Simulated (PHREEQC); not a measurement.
Part of a PHREEQC output (ion-association model, phreeqc.dat) (species under 1e-09 mol/kgw left out):

```
Initial solution 1.

-----------------------------Solution composition------------------------------

	Elements           Molality       Moles

	C(4)              6.000e-02   6.000e-02
	Cl                2.800e-04   2.800e-04
	K                 6.000e-02   6.000e-02
	Li                2.800e-04   2.800e-04

----------------------------Description of solution----------------------------

                                       pH  =   8.026      Charge balance
                                       pe  =   4.000
    Specific Conductance (µS/cm,  80°C)  = 15193
                        Density (g/cm³)  =   0.97558
                               Volume (L)  =   1.03119
                        Activity of water  =   0.998
                 Ionic strength (mol/kgw)  =   6.119e-02
                       Mass of water (kg)  =   1.000e+00
                 Total alkalinity (eq/kg)  =   6.000e-02
                       Total CO2 (mol/kg)  =   6.000e-02
                       Temperature (°C)  =  80.00
                  Electrical balance (eq)  =   1.747e-13
 Percent error, 100*(Cat-|An|)/(Cat+|An|)  =   0.00
                               Iterations  =   5
                                  Total H  = 1.110706e+02
                                  Total O  = 5.568531e+01

----------------------------Distribution of species----------------------------

                                               Log       Log       Log    mole V
   Species          Molality    Activity  Molality  Activity     Gamma  cm³/mol

   OH-             3.516e-05   2.734e-05    -4.454    -4.563    -0.109     -4.25
   H+              1.133e-08   9.410e-09    -7.946    -8.026    -0.081      0.00
   H2O             5.551e+01   9.979e-01     1.744    -0.001     0.000     18.54
C(4)          6.000e-02
   HCO3-           5.815e-02   4.648e-02    -1.235    -1.333    -0.097     25.95
   CO2             9.415e-04   9.549e-04    -3.026    -3.020     0.006     37.40
   CO3-2           9.065e-04   3.699e-04    -3.043    -3.432    -0.389     -7.93
   (CO2)2          6.237e-08   6.326e-08    -7.205    -7.199     0.006     74.80
Cl            2.800e-04
   Cl-             2.800e-04   2.187e-04    -3.553    -3.660    -0.107     17.69
K             6.000e-02
   K+              6.000e-02   4.675e-02    -1.222    -1.330    -0.108     10.19
Li            2.800e-04
   Li+             2.800e-04   2.255e-04    -3.553    -3.647    -0.094     -2.28

------------------------------Saturation indices-------------------------------

  Phase               SI** log IAP   log K(353 K,   1 atm)

  CO2(g)           -1.12     -3.02   -1.90  CO2
  H2(g)           -24.28    -27.40   -3.13  H2
  H2O(g)           -0.33     -0.00    0.33  H2O
  O2(g)           -19.48    -22.59   -3.11  O2
  Sylvite          -6.12     -4.99    1.13  KCl

**For a gas, SI = log10(fugacity). Fugacity = pressure * phi / 1 atm.
  For ideal gases, phi = 1.
```

Question: What share of the C does its main species hold, and what mean charge does dissolved C carry?

Answer: HCO3- holds 97 % of the C; over all its species the charge per C is -1.00.

Precipitation was switched off in this run. Constants without temperature data keep their 25 °C values here. Rows of some solids may be left out of the saturation table. The pe isn't typed and stays at its default of 4, so the indices of metals, sulfur and redox gases mean little. Solids whose constants lack an enthalpy keep their 25 °C log K in the table.
